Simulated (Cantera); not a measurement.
A closed system holds: 1 mol CHF3, 0.56 mol CH4, equilibrated at 1275 K and 5.40 Torr.

Method: chemical equilibrium by Gibbs-energy minimisation in Cantera with the NASA 1993 tables (ideal gas, pure condensed phases). Candidate condensed phases: C, C6H6, C7H8, C8H18; 95 gas species. Rates play no part.

Base state: HF 0.962, H2 0.0385 (mole fractions); condensed: C(graphite).

Task: What changes in the equilibrium state with this change: CHF3 replaced by C2F6?

Result: 
| species | before | after |
|---|---|---|
| HF | 0.962 | 0.704 |
| CF4 | <1e-9 | 0.296 |
| H2 | 0.0385 | 1.39e-9 |
| C(graphite), mol | 1.56 | 1.62 |
The feed counts by its element totals alone. Gases not in the tables: C2F6 and larger saturated fluorocarbons.
